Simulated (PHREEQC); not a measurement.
Part of a PHREEQC output (ion-association model, phreeqc.dat) (species under 1e-09 mol/kgw left out):

```
Initial solution 1.

-----------------------------Solution composition------------------------------

	Elements           Molality       Moles

	B                 2.500e-03   2.500e-03
	Fe(3)             6.800e-05   6.800e-05
	N(5)              2.020e-02   2.020e-02

----------------------------Description of solution----------------------------

                                       pH  =   1.750      Charge balance
                                       pe  =   4.000
    Specific Conductance (µS/cm,  25°C)  = 7665
                        Density (g/cm³)  =   0.99778
                               Volume (L)  =   1.00366
                        Activity of water  =   0.999
                 Ionic strength (mol/kgw)  =   2.038e-02
                       Mass of water (kg)  =   1.000e+00
                 Total alkalinity (eq/kg)  =  -2.014e-02
                       Temperature (°C)  =  25.00
                  Electrical balance (eq)  =   1.293e-13
 Percent error, 100*(Cat-|An|)/(Cat+|An|)  =   0.00
                               Iterations  =  13
                                  Total H  = 1.110400e+02
                                  Total O  = 5.557434e+01

----------------------------Distribution of species----------------------------

                                               Log       Log       Log    mole V
   Species          Molality    Activity  Molality  Activity     Gamma  cm³/mol

   H+              2.001e-02   1.779e-02    -1.699    -1.750    -0.051      0.00
   H2O             5.551e+01   9.993e-01     1.744    -0.000     0.000     18.07
B             2.500e-03
   H3BO3           2.500e-03   2.512e-03    -2.602    -2.600     0.002     39.23
Fe(3)         6.800e-05
   Fe+3            5.577e-05   1.930e-05    -4.254    -4.714    -0.461     (0)
   FeOH+2          1.205e-05   7.001e-06    -4.919    -5.155    -0.236     (0)
   Fe(OH)2+        1.489e-07   1.302e-07    -6.827    -6.885    -0.058     (0)
   Fe2(OH)2+4      1.230e-08   1.319e-09    -7.910    -8.880    -0.970     (0)
N(5)          2.020e-02
   NO3-            2.020e-02   1.744e-02    -1.695    -1.758    -0.064     29.60

------------------------------Saturation indices-------------------------------

  Phase               SI** log IAP   log K(298 K,   1 atm)

  Fe(OH)3(a)       -4.36      0.53    4.89  Fe(OH)3
  Goethite          1.53      0.53   -1.00  FeOOH
  H2(g)           -11.55    -14.65   -3.10  H2
  H2O(g)           -1.50     -0.00    1.50  H2O
  Hematite          5.08      1.07   -4.01  Fe2O3
  O2(g)           -60.19    -63.08   -2.89  O2

**For a gas, SI = log10(fugacity). Fugacity = pressure * phi / 1 atm.
  For ideal gases, phi = 1.
```

Task: What share of the Fe does its main species hold, and what mean charge does dissolved Fe carry?

Result: Fe+3 holds 82 % of the Fe; over all its species the charge per Fe is 2.82.

This is a speciation only: nothing precipitates in the calculation. Saturation is exceeded, for instance for Hematite (slow to form), Goethite (slow to form); the values hold only as long as no solid forms. Rows of some solids may be left out of the saturation table. The pe isn't typed and stays at its default of 4, so the indices of metals, sulfur and redox gases mean little.
